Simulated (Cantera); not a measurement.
# Thermodynamics of titanium nitride, carbide and oxide coatings, feed Ti(NMe2)4 + CH4 + N2

Input: 1 mol Ti(NMe2)4, 1.4 mol CH4, 280 mol N2, equilibrated at 13.3 mbar.

These are equilibrium values from Cantera (NASA tables, ideal gas, pure condensed phases), not measurements of a reactor. Candidate condensed phases: C, C6H6, C7H8, C8H18, Ti, TiC, TiN; 93 gas species. The feed counts by its element totals alone. TiN, TiC: taken at fixed stoichiometry. Condensed phases not in the tables: solid solutions among these carbides, nitrides and lower oxides. Rates play no part.

From 1473 K to 1523 K the condensed part is C(graphite) + TiN(s). From 1573 K to 2123 K the condensed part is C(graphite) + TiC(s).

| T (K) | log p N2 | log p H2 | log p H | log p HCN | log p HNC | log p C2H2 (acetylene) | n C(graphite) | n TiN(s) | n TiC(s) |
|---|---|---|---|---|---|---|---|---|---|
| 1473 | -1.90 | -3.18 | -6.49 | -5.60 | -7.41 | -8.36 | 9.34 | 1.00 | 0 |
| 1523 | -1.90 | -3.18 | -6.23 | -5.44 | -7.18 | -8.11 | 9.32 | 1.00 | 0 |
| 1573 | -1.90 | -3.18 | -5.98 | -5.30 | -6.98 | -7.86 | 8.29 | 0 | 1.00 |
| 1623 | -1.90 | -3.18 | -5.75 | -5.17 | -6.78 | -7.64 | 8.24 | 0 | 1.00 |
| 1673 | -1.90 | -3.18 | -5.53 | -5.04 | -6.60 | -7.43 | 8.19 | 0 | 1.00 |
| 1723 | -1.90 | -3.18 | -5.33 | -4.92 | -6.42 | -7.23 | 8.12 | 0 | 1.00 |
| 1773 | -1.90 | -3.19 | -5.14 | -4.81 | -6.26 | -7.04 | 8.04 | 0 | 1.00 |
| 1823 | -1.90 | -3.19 | -4.96 | -4.71 | -6.11 | -6.86 | 7.94 | 0 | 1.00 |
| 1873 | -1.90 | -3.19 | -4.79 | -4.61 | -5.96 | -6.70 | 7.82 | 0 | 1.000 |
| 1923 | -1.90 | -3.20 | -4.62 | -4.52 | -5.82 | -6.54 | 7.67 | 0 | 1.000 |
| 1973 | -1.90 | -3.20 | -4.47 | -4.43 | -5.70 | -6.40 | 7.50 | 0 | 1.000 |
| 2023 | -1.90 | -3.21 | -4.33 | -4.35 | -5.57 | -6.26 | 7.31 | 0 | 1.000 |
| 2073 | -1.90 | -3.22 | -4.19 | -4.27 | -5.46 | -6.13 | 7.09 | 0 | 1.000 |
| 2123 | -1.90 | -3.23 | -4.06 | -4.20 | -5.35 | -6.01 | 6.84 | 0 | 1.000 |
log p: log10 of the partial pressure in bar; n: condensed amount in mol.
